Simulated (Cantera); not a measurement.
Dilute partial oxidation

A perfectly stirred reactor is fed with 0.434 % C2H6, 0.849 % O2, 98.7 % N2, equivalence ratio 1.8, at 1.01 bar; it is held at 1300 K, and followed from long to short residence time.

Model: GRI-Mech 3.0 (53 species, 325 reactions), integrated in Cantera.

```tsv
τ (s)	x C2H6	x O2	x H2	x H2O	x C2H	x NO2
1.5	1.52e-5	0.000276	0.00435	0.00720	3.19e-10	9.69e-12
0.45	2.76e-5	0.000480	0.00429	0.00715	5.62e-10	2.12e-11
0.13	5.47e-5	0.000885	0.00425	0.00687	9.51e-10	4.10e-11
0.040	0.000115	0.00165	0.00426	0.00619	1.48e-9	6.31e-11
0.012	0.000277	0.00313	0.00420	0.00482	2.14e-9	7.55e-11
0.0035	0.000764	0.00542	0.00353	0.00280	2.18e-9	6.09e-11
0.0010	0.00215	0.00763	0.00179	0.000901	5.60e-10	1.62e-11
0.00030	0.00371	0.00836	0.000455	0.000161	1.97e-11	1.11e-12
```
x: mole fraction; the columns are a selection and need not sum to one.
